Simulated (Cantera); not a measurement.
Cantera with NASA thermochemical tables; ideal gases at 1 bar, condensed phases pure. Values are per mole of reaction as written; species without (g) are pure solids or liquids, kept so even where they would boil at 1 bar. VN, VO: taken at fixed stoichiometry.

Problem. Between 300 and 1723 K, where is each reaction favourable under standard conditions?
- V2O3 + NO2(g) ⇌ NO(g) + V2O4
- VN + N2O(g) ⇌ 3 N(g) + VO

Solution. 
- V2O3 + NO2(g) ⇌ NO(g) + V2O4: ΔG° is -144 kJ at 300 K and -155 kJ at 1723 K; it stays negative (K > 1). ΔH° is -139 kJ and ΔS° 9 J/K at 1723 K.
- VN + N2O(g) ⇌ 3 N(g) + VO: ΔG° is 1049 kJ at 300 K and 672 kJ at 1723 K; it stays positive (K < 1). ΔH° is 1145 kJ and ΔS° 275 J/K at 1723 K.
